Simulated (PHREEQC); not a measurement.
PHREEQC input (ion-association model, wateq4f.dat):

```
SOLUTION_SPECIES
  PO4-3 + 3H+ = H3PO4  # constants of phreeqc.dat
    -log_k 21.721
    -delta_h -10.1 kJ
SOLUTION 1
  temp 20
  units mol/kgw
  pH 7 charge
  C(4) 0.11
  Na 0.11072
  P 0.00036
END
```

Output (species under 1e-12 mol/kgw left out):

```
Initial solution 1.

-----------------------------Solution composition------------------------------

	Elements           Molality       Moles

	C(4)              1.100e-01   1.100e-01
	Na                1.107e-01   1.107e-01
	P                 3.600e-04   3.600e-04

----------------------------Description of solution----------------------------

                                       pH  =   8.068      Charge balance
                                       pe  =   4.000
                        Activity of water  =   0.996
                 Ionic strength (mol/kgw)  =   1.078e-01
                       Mass of water (kg)  =   1.000e+00
                 Total alkalinity (eq/kg)  =   1.104e-01
                       Total CO2 (mol/kg)  =   1.100e-01
                       Temperature (°C)  =  20.00
                  Electrical balance (eq)  =   3.439e-14
 Percent error, 100*(Cat-|An|)/(Cat+|An|)  =   0.00
                               Iterations  =   7
                                  Total H  = 1.111195e+02
                                  Total O  = 5.583602e+01

----------------------------Distribution of species----------------------------

                                               Log       Log       Log    mole V
   Species          Molality    Activity  Molality  Activity     Gamma  cm³/mol

   OH-             1.043e-06   7.903e-07    -5.982    -6.102    -0.121     (0)
   H+              1.039e-08   8.559e-09    -7.983    -8.068    -0.084      0.00
   H2O             5.551e+01   9.963e-01     1.744    -0.002     0.000     18.05
C(4)          1.100e-01
   HCO3-           1.030e-01   8.090e-02    -0.987    -1.092    -0.105     (0)
   NaHCO3          3.682e-03   3.775e-03    -2.434    -2.423     0.011     (0)
   CO2             1.633e-03   1.674e-03    -2.787    -2.776     0.011     (0)
   CO3-2           1.047e-03   3.981e-04    -2.980    -3.400    -0.420     (0)
   NaCO3-          6.061e-04   4.759e-04    -3.217    -3.322    -0.105     (0)
Na            1.107e-01
   Na+             1.064e-01   8.298e-02    -0.973    -1.081    -0.108     (0)
   NaHCO3          3.682e-03   3.775e-03    -2.434    -2.423     0.011     (0)
   NaCO3-          6.061e-04   4.759e-04    -3.217    -3.322    -0.105     (0)
   NaHPO4-         2.401e-05   1.885e-05    -4.620    -4.725    -0.105     (0)
P             3.600e-04
   HPO4-2          3.149e-04   1.165e-04    -3.502    -3.934    -0.432     (0)
   NaHPO4-         2.401e-05   1.885e-05    -4.620    -4.725    -0.105     (0)
   H2PO4-          2.105e-05   1.652e-05    -4.677    -4.782    -0.105     (0)
   PO4-3           5.193e-08   5.543e-09    -7.285    -8.256    -0.972     (0)
   H3PO4           1.912e-11   1.960e-11   -10.719   -10.708     0.011     (0)

------------------------------Saturation indices-------------------------------

  Phase               SI** log IAP   log K(293 K,   1 atm)

  CO2(g)           -1.37     -2.78   -1.41  CO2
  H2(g)           -24.14    -27.26   -3.13  H2
  H2O(g)           -1.64     -0.00    1.64  H2O
  Nahcolite        -1.58     -2.17   -0.59  NaHCO3
  Natron           -4.07     -5.58   -1.51  Na2CO3:10H2O
  O2(g)           -36.64    -39.50   -2.85  O2
  Thermonatrite    -5.72     -5.56    0.16  Na2CO3:H2O
  Trona            -7.17     -7.74   -0.57  NaHCO3:Na2CO3:2H2O

**For a gas, SI = log10(fugacity). Fugacity = pressure * phi / 1 atm.
  For ideal gases, phi = 1.
```

No solid was allowed to form. H3PO4, which wateq4f.dat lacks, is added to it with the constant of phreeqc.dat. Rows of some solids may be left out of the saturation table. The pe isn't typed and stays at its default of 4, so the indices of metals, sulfur and redox gases mean little.
